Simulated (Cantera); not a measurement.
An isothermal, constant-pressure homogeneous reactor starts with 0.750 % C₂H₄, 0.523 % O₂, 98.7 % N₂, equivalence ratio 4.3, at 1500 K and 0.840 bar.

Model: GRI-Mech 3.0 (53 species, 325 reactions), integrated in Cantera. GRI-Mech 3.0 was tuned for natural gas; its chemistry of ethylene as a main component is partial and can be far from experiment. GRI-Mech 3.0 stops at C3 and has no aromatics, soot or wall deposition, so with more carbon than oxygen in the feed, carbon stays in small species such as C2H2 where larger ones or solid carbon would form.

x: mole fraction; the columns are a selection and need not sum to one.

| t (s) | x C₂H₄ | x O₂ | x C₂H | x HCN | x HCO | x H₂O₂ |
|---|---|---|---|---|---|---|
| 3.00e-6 | 0.00750 | 0.00523 | <1e-12 | <1e-12 | 4.84e-12 | <1e-12 |
| 1.05e-5 | 0.00750 | 0.00523 | <1e-12 | <1e-12 | 2.04e-11 | <1e-12 |
| 3.67e-5 | 0.00750 | 0.00523 | <1e-12 | <1e-12 | 1.19e-10 | <1e-12 |
| 0.000128 | 0.00749 | 0.00523 | 6.03e-12 | <1e-12 | 4.06e-9 | 1.25e-12 |
| 0.000448 | [?] | [?] | [?] | [?] | [?] | [?] |
| 0.00157 | 0.000271 | 0.000737 | 1.26e-7 | 1.11e-5 | 3.55e-8 | 4.32e-10 |
| 0.00548 | [?] | [?] | [?] | 1.31e-5 | [?] | 9.68e-11 |
| 0.0191 | 1.79e-5 | 7.76e-5 | 1.08e-8 | 1.35e-5 | 2.05e-10 | 2.37e-11 |
| 0.0669 | 9.19e-6 | 2.02e-5 | 4.10e-9 | 1.35e-5 | 4.38e-11 | 4.14e-12 |
| 0.234 | 7.23e-6 | 2.69e-6 | 2.14e-9 | 1.35e-5 | 1.83e-11 | <1e-12 |
| 0.818 | 7.10e-6 | 1.74e-8 | 1.85e-9 | 1.35e-5 | 1.55e-11 | <1e-12 |
| 2.86 | 7.24e-6 | <1e-12 | 1.77e-9 | 1.35e-5 | 1.54e-11 | <1e-12 |
| 10.0 | 7.33e-6 | <1e-12 | 1.62e-9 | 1.34e-5 | 1.63e-11 | <1e-12 |

Question: Fill in the missing entries.

Answer: 
- 0.000448, x C₂H₄: 0.00335
- 0.000448, x O₂: 0.00327
- 0.000448, x C₂H: 5.09e-7
- 0.000448, x HCN: 2.26e-6
- 0.000448, x HCO: 1.65e-6
- 0.000448, x H₂O₂: 9.45e-9
- 0.00548, x C₂H₄: 4.92e-5
- 0.00548, x O₂: 0.000236
- 0.00548, x C₂H: 3.23e-8
- 0.00548, x HCO: 1.73e-9
